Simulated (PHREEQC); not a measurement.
PHREEQC input (ion-association model, phreeqc.dat):

```
SOLUTION 1
  temp 25
  units mg/L
  pH 2.54
  pe 9.8
  Na 51.2
  K 0.0128
  Ca 27.2
  Mg 93.2
  Cl 16.9
  S(6) 796 as SO4
  Zn 3.67
  Cu(2) 1.01
END
```

Output (species under 1e-12 mol/kgw left out):

```
Initial solution 1.

-----------------------------Solution composition------------------------------

	Elements           Molality       Moles

	Ca                6.793e-04   6.793e-04
	Cl                4.772e-04   4.772e-04
	Cu(2)             1.591e-05   1.591e-05
	K                 3.277e-07   3.277e-07
	Mg                3.837e-03   3.837e-03
	Na                2.229e-03   2.229e-03
	S(6)              8.294e-03   8.294e-03
	Zn                5.620e-05   5.620e-05

----------------------------Description of solution----------------------------

                                       pH  =   2.540
                                       pe  =   9.800
    Specific Conductance (µS/cm,  25°C)  = 2260
                        Density (g/cm³)  =   0.99796
                               Volume (L)  =   1.00304
                        Activity of water  =   1.000
                 Ionic strength (mol/kgw)  =   2.149e-02
                       Mass of water (kg)  =   1.000e+00
                 Total alkalinity (eq/kg)  =  -4.329e-03
                       Temperature (°C)  =  25.00
                  Electrical balance (eq)  =  -1.330e-03
 Percent error, 100*(Cat-|An|)/(Cat+|An|)  =  -5.32
                               Iterations  =   4
                                  Total H  = 1.110168e+02
                                  Total O  = 5.553939e+01

----------------------------Distribution of species----------------------------

                                               Log       Log       Log    mole V
   Species          Molality    Activity  Molality  Activity     Gamma  cm³/mol

   H+              3.252e-03   2.884e-03    -2.488    -2.540    -0.052      0.00
   OH-             4.065e-12   3.508e-12   -11.391   -11.455    -0.064     -3.98
   H2O             5.551e+01   9.997e-01     1.744    -0.000     0.000     18.07
Ca            6.793e-04
   Ca+2            5.042e-04   2.918e-04    -3.297    -3.535    -0.237    -17.80
   CaSO4           1.713e-04   1.722e-04    -3.766    -3.764     0.002      7.50
   CaHSO4+         3.764e-06   3.264e-06    -5.424    -5.486    -0.062     (0)
Cl            4.772e-04
   Cl-             4.771e-04   4.124e-04    -3.321    -3.385    -0.063     18.18
   ZnCl+           2.822e-08   2.443e-08    -7.549    -7.612    -0.063    -13.89
   CuCl+           8.568e-09   7.416e-09    -8.067    -8.130    -0.063      0.75
   ZnCl2           1.050e-11   1.055e-11   -10.979   -10.977     0.002    102.03
   CuCl2           1.635e-12   1.643e-12   -11.787   -11.784     0.002     31.02
Cu(2)         1.591e-05
   Cu+2            1.140e-05   6.681e-06    -4.943    -5.175    -0.232    -26.29
   CuSO4           4.503e-06   4.525e-06    -5.347    -5.344     0.002     13.09
   CuCl+           8.568e-09   7.416e-09    -8.067    -8.130    -0.063      0.75
   CuOH+           2.675e-11   2.316e-11   -10.573   -10.635    -0.063     (0)
   CuCl2           1.635e-12   1.643e-12   -11.787   -11.784     0.002     31.02
K             3.277e-07
   K+              3.203e-07   2.766e-07    -6.494    -6.558    -0.064      9.11
   KSO4-           7.392e-09   6.448e-09    -8.131    -8.191    -0.059     34.21
Mg            3.837e-03
   Mg+2            2.640e-03   1.547e-03    -2.578    -2.811    -0.232    -21.49
   MgSO4           1.197e-03   1.203e-03    -2.922    -2.920     0.002      5.84
   MgOH+           2.220e-12   1.947e-12   -11.654   -11.711    -0.057     (0)
Na            2.229e-03
   Na+             2.193e-03   1.907e-03    -2.659    -2.720    -0.061     -1.31
   NaSO4-          3.634e-05   3.170e-05    -4.440    -4.499    -0.059     14.74
S(6)          8.294e-03
   SO4-2           5.790e-03   3.317e-03    -2.237    -2.479    -0.242     14.95
   MgSO4           1.197e-03   1.203e-03    -2.922    -2.920     0.002      5.84
   HSO4-           1.073e-03   9.302e-04    -2.970    -3.031    -0.062     40.38
   CaSO4           1.713e-04   1.722e-04    -3.766    -3.764     0.002      7.50
   NaSO4-          3.634e-05   3.170e-05    -4.440    -4.499    -0.059     14.74
   ZnSO4           1.703e-05   1.711e-05    -4.769    -4.767     0.002     21.71
   CuSO4           4.503e-06   4.525e-06    -5.347    -5.344     0.002     13.09
   CaHSO4+         3.764e-06   3.264e-06    -5.424    -5.486    -0.062     (0)
   Zn(SO4)2-2      8.161e-07   4.614e-07    -6.088    -6.336    -0.248    -12.55
   KSO4-           7.392e-09   6.448e-09    -8.131    -8.191    -0.059     34.21
Zn            5.620e-05
   Zn+2            3.833e-05   2.200e-05    -4.416    -4.658    -0.241    -25.03
   ZnSO4           1.703e-05   1.711e-05    -4.769    -4.767     0.002     21.71
   Zn(SO4)2-2      8.161e-07   4.614e-07    -6.088    -6.336    -0.248    -12.55
   ZnCl+           2.822e-08   2.443e-08    -7.549    -7.612    -0.063    -13.89
   ZnCl2           1.050e-11   1.055e-11   -10.979   -10.977     0.002    102.03
   ZnOH+           9.644e-12   8.363e-12   -11.016   -11.078    -0.062     (0)

------------------------------Saturation indices-------------------------------

  Phase               SI** log IAP   log K(298 K,   1 atm)

  Gypsum           -1.43     -6.01   -4.58  CaSO4:2H2O
  H2(g)           -24.73    -27.83   -3.10  H2
  H2O(g)           -1.50     -0.00    1.50  H2O
  Halite           -7.67     -6.10    1.57  NaCl
  O2(g)           -33.83    -36.72   -2.89  O2
  Sylvite         -10.84     -9.94    0.90  KCl
  Zn(OH)2(e)      -11.08      0.42   11.50  Zn(OH)2

**For a gas, SI = log10(fugacity). Fugacity = pressure * phi / 1 atm.
  For ideal gases, phi = 1.
```

No solid was allowed to form. Rows of some solids may be left out of the saturation table.
